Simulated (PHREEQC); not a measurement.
Model water analysis in mg/L, 25 °C, pH 6, pe 8.4: Na 0.0665; K 0.0259; Ca 0.0429; Mg 0.000253; Cl 0.0804; S(6) as SO4 0.11; Alkalinity as HCO3 0.0733; N(5) as NO3 0.00023; Ba 0.005.

Valence states are taken as typed.

Computed with PHREEQC (ion-association model, phreeqc.dat).

Each row changes one thing in this solution. No solid was allowed to form.

| case | ionic strength (mol/kgw) | CO2 (mol/kgw) | HCO3- (mol/kgw) | CaSO4 (mol/kgw) | HSO4- (mol/kgw) | CO3-2 (mol/kgw) | SI of Barite (BaSO4) | SI of Gypsum (CaSO4:2H2O) |
|---|---|---|---|---|---|---|---|---|
| as made | 9.04e-6 | 4.92e-6 | 2.19e-6 | 2.12e-10 | 1.10e-10 | 1.04e-10 | -3.55 | -7.34 |
| pH from 6 to 6.5 at the same alkalinity | 8.36e-6 | ___ | 1.49e-6 | 2.12e-10 | 3.48e-11 | 2.23e-10 | -3.55 | -7.34 |
| Cl from 0.0804 to 0.0402 mg/L | 8.47e-6 | 4.92e-6 | 2.19e-6 | 2.12e-10 | 1.10e-10 | 1.04e-10 | -3.55 | -7.34 |
| temperature from 25 to 90 °C at the same typed pH | 9.04e-6 | 4.31e-6 | 1.81e-6 | 3.14e-10 | 6.02e-10 | ___ | -3.91 | -7.13 |
| N(5) from 0.00023 to 0.00046 mg/L | 9.04e-6 | 4.92e-6 | 2.19e-6 | 2.12e-10 | 1.10e-10 | 1.04e-10 | -3.55 | -7.34 |
| pH from 6 to 6.3 at the same alkalinity | 8.54e-6 | 1.89e-6 | ___ | 2.12e-10 | 5.52e-11 | 1.59e-10 | -3.55 | -7.34 |

Question: What belongs in the gaps?

Answer: 
- pH from 6 to 6.5 at the same alkalinity, CO2 (mol/kgw): 1.05e-6
- temperature from 25 to 90 °C at the same typed pH, CO3-2 (mol/kgw): 1.34e-10
- pH from 6 to 6.3 at the same alkalinity, HCO3- (mol/kgw): 1.68e-6

Complexes and solids missing from the database can't appear. Constants without temperature data keep their 25 °C values here.
